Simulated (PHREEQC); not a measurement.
Predominance of As at 10 °C: total As 2e-06 mol/kgw, C(4) 0.097, F 0.0047, in an inert sodium salt; pH is set by adding NaOH or an inert acid, and the ionic strength runs from 0.30 to 0.47 mol/kgw over the map. No CO2 enters from the air. The second axis is pe, inside the stability field of water, with full redox equilibrium; C(-4) is shut off. The run lets Arsenolite, As_native precipitate or redissolve, and no other solid.  Each point names the form that holds most of the As.

The numbers come from PHREEQC with the ion-association model, wateq4f.dat.

At pe = 2, how does the predominant form change with pH (grid from 1 to 13, step 1)?

H3AsO3 (aq) at pH 1 to 6; HAsO4-2 at pH 7 to 11; AsO4-3 at pH 12 to 13.

At pe = 14, how does the predominant form change with pH (grid from 1 to 7, step 1)?

H3AsO4 (aq) at pH 1 to 2; H2AsO4- at pH 3 to 6; HAsO4-2 at pH 7.

Phases and species missing from the database can't appear, and slow reactions may keep a real system off this map. Away from 25 °C the constants follow the database's enthalpies or fits; those with neither stay at their 25 °C values.
